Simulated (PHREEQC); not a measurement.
**Reverse-osmosis reject: speciation**

Synthetic water in mg/L, 25 °C, pH 7.17, pe 9.4: Na 325; K 131; Ca 198; Mg 196; Cl 926; S(6) as SO4 517; Alkalinity as HCO3 355; N(5) as NO3 7.39; Si as SiO2 0.4; Li 0.571; Cu(2) 3.28.

Na is adjusted to close the charge balance.
Valence states are taken as typed.

All values are PHREEQC results (ion-association model, wateq4f.dat), not measurements.

Give the saturation index SI = log(IAP/K) of Brucite (Mg(OH)2), SiO2(a) (SiO2), Cu(OH)2 (Cu(OH)2), Halite (NaCl), Epsomite (MgSO4:7H2O), Quartz (SiO2), Atacamite (Cu2(OH)3Cl), before anything precipitates. Which could form?

Brucite -5.00; SiO2(a) -2.46; Cu(OH)2 -0.01; Halite -5.22; Epsomite -3.16; Quartz -1.19; Atacamite +1.08. Supersaturated: Atacamite. (pH 7.17.)

The database's constant for dissolved Cu(OH)2 is higher than later reviews accept.

A positive SI says that a solid can form, not how fast.
